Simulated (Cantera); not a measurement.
What does this Cantera script print?

```python
import numpy as np
import cantera as ct

gas = ct.Solution("gri30.yaml")
gas.TPX = 1500, 270000, {'C2H6': 0.011, 'O2': 0.045, 'N2': 1}
reactor = ct.IdealGasConstPressureReactor(gas, energy="off", clone=False)
net = ct.ReactorNet([reactor])
net.rtol, net.atol = 1e-08, 1e-18
show = ['C2H6', 'O2', 'CO2', 'C2H', 'C2H4']
times = np.geomspace(2e-06, 9, 11)

steps = ct.SolutionArray(gas, extra=["t"])
rows = []
print(f"{'t/s':>10s}{'T/K':>9s}{'P/Pa':>11s}" + "".join(f"{s:>11s}" for s in show))
for t in times:
    while net.time < t:
        t_next = net.step()
        steps.append(gas.state, t=t_next)
    rows.append([np.interp(t, steps.t, y) for y in (steps.T, steps.P, *steps(*show).X.T)])
    print(f"{t:10.3e}{rows[-1][0]:9.1f}{rows[-1][1]:11.4g}" + "".join(f"{x:11.3e}" for x in rows[-1][2:]))
rate = np.gradient(steps.T, steps.t)
print("integrator steps:", len(steps.t))
if steps.T.max() > steps.T[0] + 200:
    print(f"time of steepest temperature rise: {steps.t[rate.argmax()]:.4e} s")
gas.TPX = 1500, 270000, {'C2H6': 0.011, 'O2': 0.045, 'N2': 1}
gas.equilibrate("TP")
print(f"equilibrium (TP): T = {gas.T:.1f} K  " + "  ".join(f"{s} {gas[s].X[0]:.3e}" for s in show))
```

Result:

```
       t/s      T/K       P/Pa       C2H6         O2        CO2        C2H       C2H4
 2.000e-06   1500.0    2.7e+05  1.039e-02  4.261e-02  5.283e-10  8.834e-19  7.003e-07
 9.254e-06   1500.0    2.7e+05  1.024e-02  4.258e-02  1.918e-07  7.053e-14  7.070e-05
 4.282e-05   1500.0    2.7e+05  4.499e-03  3.971e-02  7.869e-05  8.737e-09  4.024e-03
 1.981e-04   1500.0    2.7e+05  5.219e-25  1.071e-02  1.197e-02  6.139e-23  1.442e-21
 9.169e-04   1500.0    2.7e+05  5.302e-21  6.696e-03  1.958e-02 -2.916e-23 -1.793e-19
 4.243e-03   1500.0    2.7e+05 -1.955e-28  6.149e-03  2.063e-02 -7.480e-31  2.803e-28
 1.963e-02   1500.0    2.7e+05 -1.317e-38  6.115e-03  2.072e-02 -4.832e-35 -1.052e-36
 9.084e-02   1500.0    2.7e+05 -7.042e-38  6.116e-03  2.072e-02 -3.098e-36 -1.047e-37
 4.203e-01   1500.0    2.7e+05  1.108e-42  6.117e-03  2.072e-02 -4.043e-37 -3.944e-39
 1.945e+00   1500.0    2.7e+05  3.308e-50  6.116e-03  2.072e-02  1.421e-40  1.870e-42
 9.000e+00   1500.0    2.7e+05  1.685e-52  6.116e-03  2.072e-02  6.703e-43  8.714e-45
integrator steps: 2129
equilibrium (TP): T = 1500.0 K  C2H6 4.839e-53  O2 6.006e-03  CO2 2.072e-02  C2H 3.761e-43  C2H4 4.468e-45
```

Computed with Cantera and GRI-Mech 3.0 (53 species, 325 reactions). The temperature is held fixed by assumption; the heat of reaction is taken as removed at once.
